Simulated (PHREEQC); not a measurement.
PHREEQC input (ion-association model, wateq4f.dat):

```
SOLUTION 1
  temp 27
  units mmol/kgw
  pH 7 charge
  Cl 7.6
  S(6) 0.112
  Fe(2) 0.035
  Na 0.154
END
```

Output (species under 1e-12 mol/kgw left out):

```
Initial solution 1.

-----------------------------Solution composition------------------------------

	Elements           Molality       Moles

	Cl                7.600e-03   7.600e-03
	Fe(2)             3.500e-05   3.500e-05
	Na                1.540e-04   1.540e-04
	S(6)              1.120e-04   1.120e-04

----------------------------Description of solution----------------------------

                                       pH  =   2.157      Charge balance
                                       pe  =   4.000
                        Activity of water  =   1.000
                 Ionic strength (mol/kgw)  =   7.891e-03
                       Mass of water (kg)  =   1.000e+00
                 Total alkalinity (eq/kg)  =  -7.600e-03
                       Temperature (°C)  =  27.00
                  Electrical balance (eq)  =   9.454e-16
 Percent error, 100*(Cat-|An|)/(Cat+|An|)  =   0.00
                               Iterations  =  10
                                  Total H  = 1.110200e+02
                                  Total O  = 5.550666e+01

----------------------------Distribution of species----------------------------

                                               Log       Log       Log    mole V
   Species          Molality    Activity  Molality  Activity     Gamma  cm³/mol

   H+              7.561e-03   6.959e-03    -2.121    -2.157    -0.036      0.00
   OH-             1.837e-12   1.670e-12   -11.736   -11.777    -0.041     (0)
   H2O             5.551e+01   9.997e-01     1.744    -0.000     0.000     18.08
Cl            7.600e-03
   Cl-             7.600e-03   6.913e-03    -2.119    -2.160    -0.041     (0)
   FeCl+           2.527e-07   2.306e-07    -6.597    -6.637    -0.040     (0)
Fe(2)         3.500e-05
   Fe+2            3.451e-05   2.417e-05    -4.462    -4.617    -0.155     (0)
   FeCl+           2.527e-07   2.306e-07    -6.597    -6.637    -0.040     (0)
   FeSO4           2.241e-07   2.245e-07    -6.650    -6.649     0.001     (0)
   FeHSO4+         1.136e-08   1.035e-08    -7.945    -7.985    -0.041     (0)
   FeOH+           1.395e-12   1.274e-12   -11.855   -11.895    -0.040     (0)
Na            1.540e-04
   Na+             1.540e-04   1.404e-04    -3.813    -3.853    -0.040     (0)
   NaSO4-          3.929e-08   3.589e-08    -7.406    -7.445    -0.039     (0)
S(6)          1.120e-04
   SO4-2           7.265e-05   5.038e-05    -4.139    -4.298    -0.159     (0)
   HSO4-           3.907e-05   3.562e-05    -4.408    -4.448    -0.040     (0)
   FeSO4           2.241e-07   2.245e-07    -6.650    -6.649     0.001     (0)
   NaSO4-          3.929e-08   3.589e-08    -7.406    -7.445    -0.039     (0)
   FeHSO4+         1.136e-08   1.035e-08    -7.945    -7.985    -0.041     (0)

------------------------------Saturation indices-------------------------------

  Phase               SI** log IAP   log K(300 K,   1 atm)

  H2(g)           -12.31    -15.47   -3.16  H2
  H2O(g)           -1.46     -0.00    1.46  H2O
  Halite           -7.60     -6.01    1.59  NaCl
  Melanterite      -6.73     -8.92   -2.19  FeSO4:7H2O
  Mirabilite      -10.98    -12.00   -1.02  Na2SO4:10H2O
  O2(g)           -57.89    -60.79   -2.91  O2
  Thenardite      -11.82    -12.00   -0.18  Na2SO4

**For a gas, SI = log10(fugacity). Fugacity = pressure * phi / 1 atm.
  For ideal gases, phi = 1.
```

This is a speciation only: nothing precipitates in the calculation. Rows of some solids may be left out of the saturation table. The pe isn't typed and stays at its default of 4, so the indices of metals, sulfur and redox gases mean little.
